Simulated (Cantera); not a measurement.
An adiabatic, constant-pressure homogeneous reactor starts with C3H8 : O2 : N2 : H2O = 1 : 9.26 : 31.5 : 3.2 (molar parts), equivalence ratio 0.54, at 1325 K and 0.860 bar. Integrator tolerance rtol = 1e-08.

Model: GRI-Mech 3.0 (53 species, 325 reactions), integrated in Cantera. GRI-Mech 3.0 was tuned for natural gas; its chemistry of propane as a main component is partial and can be far from experiment.

Q: What does this change do: pressure from 0.860 bar to 0.330 bar?

A: 
```
quantity                                                              before                                      after
---------------------------------  -----------------------------------------  -----------------------------------------
time of steepest temperature rise                                   0.670 ms                                    1.08 ms
temperature at 9.00 s                                                 2343 K                                     2318 K
equilibrium temperature                                               2343 K                                     2318 K
x(C3H8) at 9.00 s                      <1e-12 (gas-phase equilibrium <1e-12)      <1e-12 (gas-phase equilibrium <1e-12)
x(O2) at 9.00 s                        0.0864 (gas-phase equilibrium 0.0864)      0.0867 (gas-phase equilibrium 0.0867)
x(H2O) at 9.00 s                         0.150 (gas-phase equilibrium 0.150)        0.148 (gas-phase equilibrium 0.148)
x(CH2) at 9.00 s                       <1e-12 (gas-phase equilibrium <1e-12)      <1e-12 (gas-phase equilibrium <1e-12)
x(H2O2) at 9.00 s                    2.01e-7 (gas-phase equilibrium 2.01e-7)    1.16e-7 (gas-phase equilibrium 1.16e-7)
x(CH2CO) at 9.00 s                     <1e-12 (gas-phase equilibrium <1e-12)      <1e-12 (gas-phase equilibrium <1e-12)
x(HCO) at 9.00 s                   2.67e-10 (gas-phase equilibrium 2.67e-10)  2.43e-10 (gas-phase equilibrium 2.43e-10)
```

Q: What does this change do: initial temperature 1325 to 1075 K?

A: 
| quantity | before | after |
|---|---|---|
| time of steepest temperature rise | 0.670 ms | 0.101 s |
| temperature at 9.00 s | 2343 K | 2170 K |
| equilibrium temperature | 2343 K | 2170 K |
| x(C3H8) at 9.00 s | <1e-12 (gas-phase equilibrium <1e-12) | <1e-12 (gas-phase equilibrium <1e-12) |
| x(O2) at 9.00 s | 0.0864 (gas-phase equilibrium 0.0864) | 0.0883 (gas-phase equilibrium 0.0883) |
| x(H2O) at 9.00 s | 0.150 (gas-phase equilibrium 0.150) | 0.153 (gas-phase equilibrium 0.153) |
| x(CH2) at 9.00 s | <1e-12 (gas-phase equilibrium <1e-12) | <1e-12 (gas-phase equilibrium <1e-12) |
| x(H2O2) at 9.00 s | 2.01e-7 (gas-phase equilibrium 2.01e-7) | 1.32e-7 (gas-phase equilibrium 1.32e-7) |
| x(CH2CO) at 9.00 s | <1e-12 (gas-phase equilibrium <1e-12) | <1e-12 (gas-phase equilibrium <1e-12) |
| x(HCO) at 9.00 s | 2.67e-10 (gas-phase equilibrium 2.67e-10) | 2.89e-11 (gas-phase equilibrium 2.89e-11) |
